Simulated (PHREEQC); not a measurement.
PHREEQC input (ion-association model, phreeqc.dat):

```
SOLUTION 1
  temp 25
  units mmol/kgw
  pH 7 charge
  S(6) 1.6
  N(5) 0.0465
  Al 0.0155
  B 7.8
END
```

Output:

```
Initial solution 1.

-----------------------------Solution composition------------------------------

	Elements           Molality       Moles

	Al                1.550e-05   1.550e-05
	B                 7.800e-03   7.800e-03
	N(5)              4.650e-05   4.650e-05
	S(6)              1.600e-03   1.600e-03

----------------------------Description of solution----------------------------

                                       pH  =   2.563      Charge balance
                                       pe  =   4.000
    Specific Conductance (µS/cm,  25°C)  = 1180
                        Density (g/cm³)  =   0.99735
                               Volume (L)  =   1.00330
                        Activity of water  =   1.000
                 Ionic strength (mol/kgw)  =   4.266e-03
                       Mass of water (kg)  =   1.000e+00
                 Total alkalinity (eq/kg)  =  -3.200e-03
                       Temperature (°C)  =  25.00
                  Electrical balance (eq)  =   2.092e-14
 Percent error, 100*(Cat-|An|)/(Cat+|An|)  =   0.00
                               Iterations  =  12
                                  Total H  = 1.110390e+02
                                  Total O  = 5.553616e+01

----------------------------Distribution of species----------------------------

                                               Log       Log       Log    mole V
   Species          Molality    Activity  Molality  Activity     Gamma  cm³/mol

   H+              2.917e-03   2.736e-03    -2.535    -2.563    -0.028      0.00
   OH-             3.973e-12   3.699e-12   -11.401   -11.432    -0.031     -4.07
   H2O             5.551e+01   9.998e-01     1.744    -0.000     0.000     18.07
Al            1.550e-05
   AlSO4+          9.910e-06   9.240e-06    -5.004    -5.034    -0.030     (0)
   Al+3            5.263e-06   2.951e-06    -5.279    -5.530    -0.251    -42.07
   Al(SO4)2-       3.103e-07   2.893e-07    -6.508    -6.539    -0.030     (0)
   AlOH+2          1.410e-08   1.071e-08    -7.851    -7.970    -0.119    -27.65
   AlHSO4+2        2.972e-09   2.241e-09    -8.527    -8.649    -0.122     (0)
   Al(OH)2+        3.287e-11   3.068e-11   -10.483   -10.513    -0.030     (0)
   Al(OH)3         1.651e-15   1.652e-15   -14.782   -14.782     0.000     (0)
   Al(OH)4-        1.220e-18   1.138e-18   -17.913   -17.944    -0.030     (0)
B             7.800e-03
   H3BO3           7.800e-03   7.808e-03    -2.108    -2.107     0.000     39.23
   H2BO3-          1.762e-09   1.642e-09    -8.754    -8.785    -0.031     (0)
H(0)          1.059e-16
   H2              5.293e-17   5.298e-17   -16.276   -16.276     0.000     28.61
N(5)          4.650e-05
   NO3-            4.650e-05   4.327e-05    -4.333    -4.364    -0.031     29.52
O(0)          0.000e+00
   O2              0.000e+00   0.000e+00   -59.829   -59.828     0.000     30.40
S(6)          1.600e-03
   SO4-2           1.307e-03   9.902e-04    -2.884    -3.004    -0.121     14.64
   HSO4-           2.826e-04   2.634e-04    -3.549    -3.579    -0.031     40.31
   AlSO4+          9.910e-06   9.240e-06    -5.004    -5.034    -0.030     (0)
   Al(SO4)2-       3.103e-07   2.893e-07    -6.508    -6.539    -0.030     (0)
   AlHSO4+2        2.972e-09   2.241e-09    -8.527    -8.649    -0.122     (0)

------------------------------Saturation indices-------------------------------

  Phase               SI** log IAP   log K(298 K,   1 atm)

  Al(OH)3(a)       -8.64      2.16   10.80  Al(OH)3
  Gibbsite         -5.95      2.16    8.11  Al(OH)3
  H2(g)           -13.17    -16.28   -3.10  H2
  H2O(g)           -1.50     -0.00    1.50  H2O
  O2(g)           -56.94    -59.83   -2.89  O2

**For a gas, SI = log10(fugacity). Fugacity = pressure * phi / 1 atm.
  For ideal gases, phi = 1.
```

This is a speciation only: nothing precipitates in the calculation. Complexes and solids missing from the database can't appear. Rows of some solids may be left out of the saturation table. The pe isn't typed and stays at its default of 4, so the indices of metals, sulfur and redox gases mean little.
